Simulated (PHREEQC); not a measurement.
PHREEQC input (ion-association model, phreeqc.dat):

```
SOLUTION 1
  temp 20
  units mmol/kgw
  pH 7 charge
  F 70.92
  Na 0.32
  Si 4.1
  N(-3) 8.2
  P 49
END
```

Output (species under 1e-10 mol/kgw left out):

```
Initial solution 1.

-----------------------------Solution composition------------------------------

	Elements           Molality       Moles

	F                 7.092e-02   7.092e-02
	N(-3)             8.200e-03   8.200e-03
	Na                3.200e-04   3.200e-04
	P                 4.900e-02   4.900e-02
	Si                4.100e-03   4.100e-03

----------------------------Description of solution----------------------------

                                       pH  =   1.781      Charge balance
                                       pe  =   4.000
    Specific Conductance (µS/cm,  20°C)  = 6268
                        Density (g/cm³)  =   1.00172
                               Volume (L)  =   1.00474
                        Activity of water  =   0.998
                 Ionic strength (mol/kgw)  =   3.158e-02
                       Mass of water (kg)  =   1.000e+00
                 Total alkalinity (eq/kg)  =  -1.114e-01
                       Temperature (°C)  =  20.00
                  Electrical balance (eq)  =  -2.543e-13
 Percent error, 100*(Cat-|An|)/(Cat+|An|)  =  -0.00
                               Iterations  =  16
                                  Total H  = 1.112382e+02
                                  Total O  = 5.570222e+01

----------------------------Distribution of species----------------------------

                                               Log       Log       Log    mole V
   Species          Molality    Activity  Molality  Activity     Gamma  cm³/mol

   H+              1.896e-02   1.655e-02    -1.722    -1.781    -0.059      0.00
   H2O             5.551e+01   9.978e-01     1.744    -0.001     0.000     18.05
F             7.092e-02
   HF              4.331e-02   4.363e-02    -1.363    -1.360     0.003     12.26
   SiF6-2          4.100e-03   2.159e-03    -2.387    -2.666    -0.278     42.75
   F-              2.281e-03   1.921e-03    -2.642    -2.716    -0.075     -1.25
   HF2-            3.636e-04   3.084e-04    -3.439    -3.511    -0.072     21.94
   NaF             2.986e-07   3.008e-07    -6.525    -6.522     0.003      7.06
N(-3)         8.200e-03
   NH4+            8.200e-03   6.845e-03    -2.086    -2.165    -0.078     17.91
   NH3             1.633e-10   1.645e-10    -9.787    -9.784     0.003     24.19
Na            3.200e-04
   Na+             3.197e-04   2.721e-04    -3.495    -3.565    -0.070     -1.55
   NaF             2.986e-07   3.008e-07    -6.525    -6.522     0.003      7.06
P             4.900e-02
   H3PO4           3.236e-02   3.260e-02    -1.490    -1.487     0.003     47.12
   H2PO4-          1.664e-02   1.421e-02    -1.779    -1.847    -0.068     33.48
   HPO4-2          9.836e-08   5.181e-08    -7.007    -7.286    -0.278      7.38
Si            4.100e-03
   SiF6-2          4.100e-03   2.159e-03    -2.387    -2.666    -0.278     42.75
   H4SiO4          2.330e-10   2.347e-10    -9.633    -9.629     0.003     52.53

------------------------------Saturation indices-------------------------------

  Phase               SI** log IAP   log K(293 K,   1 atm)

  Chalcedony       -6.02     -9.63   -3.61  SiO2
  H2(g)           -11.60    -14.69   -3.09  H2
  H2O(g)           -1.63     -0.00    1.63  H2O
  NH3(g)          -11.69     -9.78    1.90  NH3
  O2(g)           -61.79    -64.64   -2.85  O2
  Quartz           -5.57     -9.63   -4.06  SiO2
  SiO2(a)          -6.87     -9.63   -2.75  SiO2

**For a gas, SI = log10(fugacity). Fugacity = pressure * phi / 1 atm.
  For ideal gases, phi = 1.
```

This is a speciation only: nothing precipitates in the calculation. Complexes and solids missing from the database can't appear. SiF6-2 is the database's only silicon fluoride. Rows of some solids may be left out of the saturation table. The pe isn't typed and stays at its default of 4, so the indices of metals, sulfur and redox gases mean little. The printed conductance leaves out ions that have no diffusion coefficient in the database.
